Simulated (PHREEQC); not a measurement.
# Hard or scaling water: an equilibrium model

Solution (85 °C): 0.46 mol CaCl2, 0.00034 mol Na2SO4 and 9e-05 mol MgSO4 per kg of water. Closed to the air; pH follows from the charge balance.

The numbers come from PHREEQC with the ion-association model, phreeqc.dat.

**Question.** Give the saturation index SI = log(IAP/K) of Halite (NaCl), Gypsum (CaSO4:2H2O), before anything precipitates. Which could form?

**Answer.** Halite -5.21; Gypsum -1.07. All of them are undersaturated.

The ionic strength is past about 0.7 mol/kgw, beyond the range of this activity model, so the values are rough. At this temperature some constants are extrapolated from 25 °C, and those without enthalpy data are left unchanged.
